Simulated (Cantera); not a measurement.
An isothermal, constant-pressure homogeneous reactor starts with C2H4 : O2 : N2 = 0.015 : 0.0065 : 1 (molar parts), at 1000 K and 4.00 bar.

Detailed kinetics in Cantera: GRI-Mech 3.0 (53 species, 325 reactions). GRI-Mech 3.0 was tuned for natural gas; its chemistry of ethylene as a main component is partial and can be far from experiment. GRI-Mech 3.0 stops at C3 and has no aromatics, soot or wall deposition, so with more carbon than oxygen in the feed, carbon stays in small species such as C2H2 where larger ones or solid carbon would form.

One state of this run: x C2H4 = 0.00865; x O2 = <1e-12; x H = 9.04e-10; x CH2O = 2.27e-8; x C2H6 = 0.000238; x HO2 = <1e-12. x: mole fraction; the columns are a selection and need not sum to one.

Q: Which value of t (s) does it belong to?
A. 0.338
B. 1.66
C. 40.0
D. 8.15

A: C, 40.0
